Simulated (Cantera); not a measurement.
Feed: 1 mol Ti(NMe2)4, 9.3 mol NH3, 11 mol N2, equilibrated at 1677 °C and 24.0 Torr.

Cantera equilibrium calculation (NASA polynomials, part measured and part estimated; ideal gas, pure solids and liquids). Candidate condensed phases: C, C6H6, C7H8, C8H18, Ti, TiC, TiN; 93 gas species. The feed counts by its element totals alone. TiC: taken at fixed stoichiometry. Kinetics and transport are ignored.

Base state: H2 0.588, N2 0.401, HCN 0.00585, H 0.00491, C2H2 (acetylene) 0.000321, HNC 0.000303 (mole fractions); condensed: C(graphite) + TiC(s).

Problem. What changes in the equilibrium state with this change: pressure from 24.0 Torr to 75.0 Torr?

Solution. 
```
species             before     after
----------------  --------  --------
H2                   0.588     0.590
N2                   0.401     0.401
HCN                0.00585   0.00586
H                  0.00491   0.00278
CH4                5.38e-6   1.69e-5
C2H2 (acetylene)  0.000321  0.000322
HNC               0.000303  0.000303
C(graphite), mol      6.70      6.70
TiC(s), mol           1.00      1.00
```
